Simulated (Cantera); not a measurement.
Input (Python, Cantera):

```python
import numpy as np
import cantera as ct

gas = ct.Solution("gri30.yaml")
gas.TPX = 2050, 500000, {'CH4': 1, 'H2O': 0.88, 'H2': 0.19}
reactor = ct.IdealGasConstPressureReactor(gas, energy="off", clone=False)
net = ct.ReactorNet([reactor])
net.rtol, net.atol = 1e-08, 1e-18
show = ['CH4', 'H2O', 'H2', 'CH2CO', 'H2O2', 'O2']
times = np.geomspace(5e-05, 50, 11)

steps = ct.SolutionArray(gas, extra=["t"])
rows = []
print(f"{'t/s':>10s}{'T/K':>9s}{'P/Pa':>11s}" + "".join(f"{s:>11s}" for s in show))
for t in times:
    while net.time < t:
        t_next = net.step()
        steps.append(gas.state, t=t_next)
    rows.append([np.interp(t, steps.t, y) for y in (steps.T, steps.P, *steps(*show).X.T)])
    print(f"{t:10.3e}{rows[-1][0]:9.1f}{rows[-1][1]:11.4g}" + "".join(f"{x:11.3e}" for x in rows[-1][2:]))
rate = np.gradient(steps.T, steps.t)
print("integrator steps:", len(steps.t))
if steps.T.max() > steps.T[0] + 200:
    print(f"time of steepest temperature rise: {steps.t[rate.argmax()]:.4e} s")
gas.TPX = 2050, 500000, {'CH4': 1, 'H2O': 0.88, 'H2': 0.19}
gas.equilibrate("TP")
print(f"equilibrium (TP): T = {gas.T:.1f} K  " + "  ".join(f"{s} {gas[s].X[0]:.3e}" for s in show))
```

Output:

```
       t/s      T/K       P/Pa        CH4        H2O         H2      CH2CO       H2O2         O2
 5.000e-05   2050.0      5e+05  1.613e-01  3.286e-01  3.954e-01  1.180e-04  1.889e-10  8.166e-09
 1.991e-04   2050.0      5e+05  6.394e-02  2.842e-01  5.030e-01  1.306e-04  1.361e-10  4.378e-09
 7.924e-04   2050.0      5e+05  2.828e-02  2.306e-01  5.703e-01  9.966e-05  8.799e-11  2.678e-09
 3.155e-03   2050.0      5e+05  1.917e-02  1.450e-01  6.408e-01  4.376e-05  3.073e-11  1.016e-09
 1.256e-02   2050.0      5e+05  1.108e-02  6.003e-02  7.092e-01  1.034e-05  4.686e-12  1.805e-10
 5.000e-02   2050.0      5e+05  5.918e-03  1.374e-02  7.468e-01  1.780e-06  2.316e-13  1.004e-11
 1.991e-01   2050.0      5e+05  4.331e-03  6.128e-04  7.575e-01  6.308e-07  4.539e-16  2.052e-14
 7.924e-01   2050.0      5e+05  4.258e-03  1.989e-05  7.580e-01  5.925e-07  4.785e-19  2.431e-17
 3.155e+00   2050.0      5e+05  4.258e-03  1.988e-05  7.580e-01  5.925e-07  4.780e-19  2.429e-17
 1.256e+01   2050.0      5e+05  4.258e-03  1.988e-05  7.580e-01  5.925e-07  4.780e-19  2.429e-17
 5.000e+01   2050.0      5e+05  4.258e-03  1.988e-05  7.580e-01  5.925e-07  4.780e-19  2.429e-17
integrator steps: 1744
equilibrium (TP): T = 2050.0 K  CH4 4.258e-03  H2O 2.025e-05  H2 7.580e-01  CH2CO 5.928e-07  H2O2 4.958e-19  O2 2.517e-17
```

Cantera simulation using GRI-Mech 3.0 (53 species, 325 reactions); the numbers are that mechanism's predictions, not measurements.
